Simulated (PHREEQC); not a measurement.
Acid mine or pickling water

Model water analysis in mmol/kgw, 25 °C, pH 2.66, pe 11.6: Na 4.73; K 13.3; Ca 6.03; Mg 5.38; Cl 8.18; S(6) 17.9; Li 0.0579; Zn 0.217; Sr 0.165; Cu(2) 0.0179; Br 0.014.

Cl is adjusted to close the charge balance.
Valence states are taken as typed.

Computed with PHREEQC (ion-association model, phreeqc.dat).

Each row changes one thing in this solution. Precipitation was switched off in this run.

```csv
case,ionic strength (mol/kgw),K+ (mol/kgw),SO4-2 (mol/kgw),Ca+2 (mol/kgw),Mg+2 (mol/kgw),MgSO4 (mol/kgw),SI of Gypsum (CaSO4:2H2O),SI of Halite (NaCl)
as made,0.0556,0.0128,0.0119,0.00419,0.00340,0.00198,-0.41,-6.09
all concentrations times 4 at the same typed pH,0.190,?,0.0415,0.0142,0.0109,?,+0.34,?
K from 13.3 to 6.65 mmol/kgw,0.0485,0.00641,0.0119,0.00409,?,0.00208,-0.39,-6.56
```

Question: Complete the blanks.

Answer: 
- all concentrations times 4 at the same typed pH, K+ (mol/kgw): 0.0491
- all concentrations times 4 at the same typed pH, MgSO4 (mol/kgw): 0.0106
- all concentrations times 4 at the same typed pH, SI of Halite (NaCl): -5.11
- K from 13.3 to 6.65 mmol/kgw, Mg+2 (mol/kgw): 0.00331

Species that the database lacks are ignored. Some of these states are supersaturated (in Celestite, Gypsum, for instance).
